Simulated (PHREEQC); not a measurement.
Part of a PHREEQC output (ion-association model, phreeqc.dat) (species under 1e-09 mol/kgw left out):

```
Initial solution 1.

-----------------------------Solution composition------------------------------

	Elements           Molality       Moles

	B                 4.700e-04   4.700e-04
	F                 2.600e-01   2.600e-01

----------------------------Description of solution----------------------------

                                       pH  =   1.744      Charge balance
                                       pe  =   4.000
    Specific Conductance (µS/cm,  20°C)  = 6200
                        Density (g/cm³)  =   1.00041
                               Volume (L)  =   1.00480
                        Activity of water  =   0.995
                 Ionic strength (mol/kgw)  =   2.027e-02
                       Mass of water (kg)  =   1.000e+00
                 Total alkalinity (eq/kg)  =  -2.600e-01
                       Temperature (°C)  =  20.00
                  Electrical balance (eq)  =  -4.590e-13
 Percent error, 100*(Cat-|An|)/(Cat+|An|)  =  -0.00
                               Iterations  =  12
                                  Total H  = 1.112710e+02
                                  Total O  = 5.550622e+01

----------------------------Distribution of species----------------------------

                                               Log       Log       Log    mole V
   Species          Molality    Activity  Molality  Activity     Gamma  cm³/mol

   H+              2.027e-02   1.803e-02    -1.693    -1.744    -0.051      0.00
   H2O             5.551e+01   9.954e-01     1.744    -0.002     0.000     18.05
B             4.700e-04
   BF4-            4.693e-04   4.088e-04    -3.329    -3.388    -0.060     (0)
   BF3OH-          6.785e-07   5.910e-07    -6.168    -6.228    -0.060     (0)
   BF2(OH)2-       3.343e-09   2.912e-09    -8.476    -8.536    -0.060     (0)
F             2.600e-01
   HF              2.293e-01   2.303e-01    -0.640    -0.638     0.002     12.26
   F-              1.074e-02   9.311e-03    -1.969    -2.031    -0.062     -1.29
   HF2-            9.059e-03   7.891e-03    -2.043    -2.103    -0.060     21.91
   BF4-            4.693e-04   4.088e-04    -3.329    -3.388    -0.060     (0)
   BF3OH-          6.785e-07   5.910e-07    -6.168    -6.228    -0.060     (0)
   BF2(OH)2-       3.343e-09   2.912e-09    -8.476    -8.536    -0.060     (0)

------------------------------Saturation indices-------------------------------

  Phase               SI** log IAP   log K(293 K,   1 atm)

  H2(g)           -11.53    -14.62   -3.09  H2
  H2O(g)           -1.64     -0.00    1.63  H2O
  O2(g)           -61.94    -64.79   -2.85  O2

**For a gas, SI = log10(fugacity). Fugacity = pressure * phi / 1 atm.
  For ideal gases, phi = 1.
```

Q: What share of the F does its main species hold, and what mean charge does dissolved F carry?

A: HF holds 88 % of the F; over all its species the charge per F is -0.08.

No solid was allowed to form. Real BF4- forms and hydrolyses slowly; the run takes it at equilibrium. Rows of some solids may be left out of the saturation table. The pe isn't typed and stays at its default of 4, so the indices of metals, sulfur and redox gases mean little. The printed conductance leaves out ions that have no diffusion coefficient in the database.
